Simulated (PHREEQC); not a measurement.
2.4 mol of Quartz (SiO2) reacts with 1 kg of water at 60 °C by the database's rate law, with 0.8 m² per mol, salt factor 1. Oxygen alone is held at its pressure in air (log pO2 = -0.68). The system is closed to CO2. Precipitation was switched off in this run.

Base run: PHREEQC, ion-association model, phreeqc.dat. Each further column changes one thing. The table gives dissolved Si (mol/kgw).

| time (s) | base | surface area ten times larger | temperature from 60 to 75 °C |
|---|---|---|---|
| 80000 | 1.41e-7 | 1.41e-6 | … |
| 127000 | 2.24e-7 | 2.24e-6 | 9.09e-7 |
| 201000 | 3.55e-7 | 3.53e-6 | 1.44e-6 |
| 318000 | 5.62e-7 | 5.57e-6 | 2.27e-6 |
| 800000 | 1.41e-6 | 1.38e-5 | 5.70e-6 |
| 1270000 | 2.24e-6 | 2.16e-5 | 9.01e-6 |
| 2010000 | 3.53e-6 | 3.35e-5 | 1.42e-5 |
| 3180000 | 5.57e-6 | 5.13e-5 | … |
| 5050000 | 8.80e-6 | 7.73e-5 | 3.48e-5 |
| 8000000 | 1.38e-5 | 0.000113 | 5.38e-5 |
| 2.01e7 | 3.35e-5 | 0.000209 | 0.000123 |
| 3.18e7 | 5.13e-5 | … | 0.000179 |
| 5.05e7 | 7.73e-5 | 0.000287 | 0.000248 |
| 8.00e7 | 0.000113 | … | 0.000323 |

**Question.** Fill in the missing entries.

**Answer.** 
- 80000, temperature from 60 to 75 °C: 5.73e-7
- 3180000, temperature from 60 to 75 °C: 2.22e-5
- 3.18e7, surface area ten times larger: 0.000256
- 8.00e7, surface area ten times larger: 0.000300

At this temperature some constants are extrapolated from 25 °C, and those without enthalpy data are left unchanged.
